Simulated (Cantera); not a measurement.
An adiabatic, constant-pressure homogeneous reactor starts with C2H4 : O2 : N2 = 1 : 4.92 : 18.5 (molar parts), at 1625 K and 1400000 Pa. Integrator tolerance rtol = 1e-08.

Detailed kinetics in Cantera: GRI-Mech 3.0 (53 species, 325 reactions). GRI-Mech 3.0 was tuned for natural gas; its chemistry of ethylene as a main component is partial and can be far from experiment. The pressure lies above the range GRI-Mech 3.0 was tuned for (to about 10 atm).

Q: What does this change do: pressure from 1400000 Pa to 101000 Pa?

A: 
```
quantity                                                            before                                    after
---------------------------------  ---------------------------------------  ---------------------------------------
time of steepest temperature rise                                  2.74 µs                                  24.6 µs
temperature at 2.00 s                                               2788 K                                   2662 K
equilibrium temperature                                             2788 K                                   2662 K
x(C2H4) at 2.00 s                    <1e-12 (gas-phase equilibrium <1e-12)    <1e-12 (gas-phase equilibrium <1e-12)
x(O2) at 2.00 s                      0.0692 (gas-phase equilibrium 0.0692)    0.0723 (gas-phase equilibrium 0.0723)
x(N2O) at 2.00 s                   4.10e-6 (gas-phase equilibrium 4.10e-6)  9.24e-7 (gas-phase equilibrium 9.24e-7)
x(OH) at 2.00 s                      0.0109 (gas-phase equilibrium 0.0109)    0.0147 (gas-phase equilibrium 0.0147)
x(NO2) at 2.00 s                   2.94e-5 (gas-phase equilibrium 2.94e-5)  7.63e-6 (gas-phase equilibrium 7.63e-6)
x(C2H2) at 2.00 s                    <1e-12 (gas-phase equilibrium <1e-12)    <1e-12 (gas-phase equilibrium <1e-12)
```
